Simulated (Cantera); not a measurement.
Silicon carbide growth: SiCl₄ + C₃H₈ + H₂

Feed: 1 mol SiCl₄, 0.98 mol C₃H₈, 100 mol H₂.

Cantera equilibrium calculation (NASA polynomials, part measured and part estimated; ideal gas, pure solids and liquids). Candidate condensed phases: C, C₆H₆, C₇H₈, C₈H₁₈, Si, SiC; 109 gas species. The tables' values for SiCl₃ are old estimates. The numbers say what is thermodynamically allowed, not how fast it happens.

Question: Map the stable condensed phases over T = 2000, 2025, 2050, 2075, 2100, 2125, 2150, 2175, 2200, 2225 °C and P in Pa = 100, 240, 560, 1300, 3200, 7500, 18000, 42000, 100000.

Answer: 
```
T in °C \ P in Pa
            100    240    560   1300   3200   7500  18000  42000 100000
   2225       A      A      A      A      A      A      A      B      C
   2200       A      A      A      A      A      A      B      B      B
   2175       A      A      A      A      A      A      B      B      B
   2150       A      A      A      A      A      A      B      B      B
   2125       A      A      A      A      A      B      B      B      B
   2100       A      A      A      A      A      B      B      B      B
   2075       A      A      A      A      A      B      B      B      B
   2050       A      A      A      A      B      B      B      B      B
   2025       A      A      A      A      B      B      B      B      B
   2000       A      A      A      A      B      B      B      B      B
```
A: C; B: C + SiC; C: SiC.
